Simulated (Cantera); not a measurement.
Cantera with NASA thermochemical tables; ideal gases at 1 bar, condensed phases pure. Values are per mole of reaction as written; species without (g) are pure solids or liquids, kept so even where they would boil at 1 bar. VN, VO: taken at fixed stoichiometry.

2 N(g) + V₂O₄ → 2 O₂(g) + 2 VN

```
T (K)  ΔH° (kJ)  ΔS° (J/K)  ΔG° (kJ)  log10 K
-----  --------  ---------  --------  -------
1073          ?          ?         ?        ?
1098          ?          ?         ?        ?
1123       15.9       11.4       3.1    -0.14
1148       15.2       10.8       2.8    -0.13
1173       14.6       10.3       2.6    -0.11
```

Complete the blanks.


- 1073, ΔH° (kJ): 17.1
- 1073, ΔS° (J/K): 12.5
- 1073, ΔG° (kJ): 3.7
- 1073, log10 K: -0.18
- 1098, ΔH° (kJ): 16.5
- 1098, ΔS° (J/K): 11.9
- 1098, ΔG° (kJ): 3.4
- 1098, log10 K: -0.16
